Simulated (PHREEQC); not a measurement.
PHREEQC input (ion-association model, wateq4f.dat):

```
SOLUTION 1
  temp 25
  units mol/kgw
  pH 7 charge
  F 0.8656
  N(-3) 0.0038
  Si 0.003
  B 0.21
  Cl 0.016
END
```

Output (species under 1e-12 mol/kgw left out):

```
Initial solution 1.

-----------------------------Solution composition------------------------------

	Elements           Molality       Moles

	B                 2.100e-01   2.100e-01
	Cl                1.600e-02   1.600e-02
	F                 8.656e-01   8.656e-01
	N(-3)             3.800e-03   3.800e-03
	Si                3.000e-03   3.000e-03

----------------------------Description of solution----------------------------

                                       pH  =   0.748      Charge balance
                                       pe  =   4.000
                        Activity of water  =   0.992
                 Ionic strength (mol/kgw)  =   2.323e-01
                       Mass of water (kg)  =   1.000e+00
                 Total alkalinity (eq/kg)  =  -8.778e-01
                       Temperature (°C)  =  25.00
                  Electrical balance (eq)  =  -7.822e-14
 Percent error, 100*(Cat-|An|)/(Cat+|An|)  =  -0.00
                               Iterations  =  12
                                  Total H  = 1.112881e+02
                                  Total O  = 5.551855e+01

----------------------------Distribution of species----------------------------

                                               Log       Log       Log    mole V
   Species          Molality    Activity  Molality  Activity     Gamma  cm³/mol

   H+              2.255e-01   1.786e-01    -0.647    -0.748    -0.101      0.00
   H2O             5.551e+01   9.918e-01     1.744    -0.004     0.000     18.07
B             2.100e-01
   BF4-            2.035e-01   1.357e-01    -0.691    -0.868    -0.176     (0)
   BF3OH-          3.464e-03   2.309e-03    -2.460    -2.637    -0.176     (0)
   H3BO3           2.808e-03   2.962e-03    -2.552    -2.528     0.023     (0)
   BF2(OH)2-       2.190e-04   1.460e-04    -3.660    -3.836    -0.176     (0)
   BF(OH)3-        1.417e-07   9.447e-08    -6.849    -7.025    -0.176     (0)
   H2BO3-          1.432e-11   9.546e-12   -10.844   -11.020    -0.176     (0)
Cl            1.600e-02
   Cl-             1.600e-02   1.121e-02    -1.796    -1.951    -0.155     (0)
F             8.656e-01
   BF4-            2.035e-01   1.357e-01    -0.691    -0.868    -0.176     (0)
   HF              2.034e-02   2.145e-02    -1.692    -1.668     0.023     (0)
   BF3OH-          3.464e-03   2.309e-03    -2.460    -2.637    -0.176     (0)
   SiF6-2          2.998e-03   8.473e-04    -2.523    -3.072    -0.549     (0)
   H2F2            1.137e-03   1.199e-03    -2.944    -2.921     0.023     (0)
   BF2(OH)2-       2.190e-04   1.460e-04    -3.660    -3.836    -0.176     (0)
   F-              1.153e-04   8.011e-05    -3.938    -4.096    -0.158     (0)
   HF2-            9.492e-06   6.595e-06    -5.023    -5.181    -0.158     (0)
   BF(OH)3-        1.417e-07   9.447e-08    -6.849    -7.025    -0.176     (0)
N(-3)         3.800e-03
   NH4+            3.800e-03   2.815e-03    -2.420    -2.551    -0.130     (0)
   NH3             8.983e-12   8.983e-12   -11.047   -11.047     0.000     (0)
Si            3.000e-03
   SiF6-2          2.998e-03   8.473e-04    -2.523    -3.072    -0.549     (0)
   H4SiO4          1.911e-06   2.016e-06    -5.719    -5.696     0.023     (0)

------------------------------Saturation indices-------------------------------

  Phase               SI** log IAP   log K(298 K,   1 atm)

  Chalcedony       -2.14     -5.69   -3.55  SiO2
  Cristobalite     -2.10     -5.69   -3.59  SiO2
  H2(g)            -9.50    -12.65   -3.15  H2
  H2O(g)           -1.51     -0.00    1.51  H2O
  NH3(g)          -12.82    -11.05    1.77  NH3
  O2(g)           -64.20    -67.09   -2.89  O2
  Quartz           -1.71     -5.69   -3.98  SiO2
  Silicagel        -2.67     -5.69   -3.02  SiO2
  SiO2(a)          -2.98     -5.69   -2.71  SiO2

**For a gas, SI = log10(fugacity). Fugacity = pressure * phi / 1 atm.
  For ideal gases, phi = 1.
```

This is a speciation only: nothing precipitates in the calculation. Species that the database lacks are ignored. SiF6-2 is the database's only silicon fluoride. Real BF4- forms and hydrolyses slowly; the run takes it at equilibrium. Rows of some solids may be left out of the saturation table. The pe isn't typed and stays at its default of 4, so the indices of metals, sulfur and redox gases mean little.
